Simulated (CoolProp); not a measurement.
The fluid at 459.06 K and 2.13 MPa is throttled through a valve to 1.09 MPa with no heat exchange. The same conditions are run with several fluids, on thermodynamics alone (safety and materials aside).

Computed with CoolProp (reference Helmholtz-energy equation of state of each fluid (n-dodecane: Lemmon 2004; octamethylcyclotetrasiloxane (D4): Thol 2015; dodecamethylcyclohexasiloxane (D6): Colonna 2008; o-xylene: Zhou 2012; dodecamethylpentasiloxane (MD3M): Thol 2019)).

```
fluid                               temperature change (K)  final density (kg/m³)
----------------------------------  ----------------------  ---------------------
n-dodecane                                            +0.2                      ?
octamethylcyclotetrasiloxane (D4)                     +0.1                      ?
dodecamethylcyclohexasiloxane (D6)                    +0.2                      ?
o-xylene                                              +0.2                      ?
dodecamethylpentasiloxane (MD3M)                      +0.2                    711
```

Question: Some entries are withheld; supply them.

Answer: 
- n-dodecane, final density (kg/m³): 623
- octamethylcyclotetrasiloxane (D4), final density (kg/m³): 756
- dodecamethylcyclohexasiloxane (D6), final density (kg/m³): 790
- o-xylene, final density (kg/m³): 729
